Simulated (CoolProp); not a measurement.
50 sccm (0 °C, 1 atm) of nitrogen bubbles through liquid diethyl ether at 277.4 K and leaves saturated at a total pressure of 0.15 MPa (ideal gas phase). Each further row changes one setting.

Computed with CoolProp (reference Helmholtz-energy equation of state, Thol 2014).

```tsv
case	vapour pressure (kPa)	mole fraction of vapour	delivery (mg/min)	delivery (sccm)	change of delivery for a bath 1 K warmer (%)
as stated	30.1	0.201	[?]	12.6	[?]
bath temperature 282.4 K	37.6	0.251	55.3	[?]	6.0
total pressure 0.3 MPa	30.1	[?]	18.4	5.58	5.2
```

**Question.** Fill in the missing entries.

**Answer.** 
- as stated, delivery (mg/min): 41.5
- as stated, change of delivery for a bath 1 K warmer (%): 5.9
- bath temperature 282.4 K, delivery (sccm): 16.7
- total pressure 0.3 MPa, mole fraction of vapour: 0.100
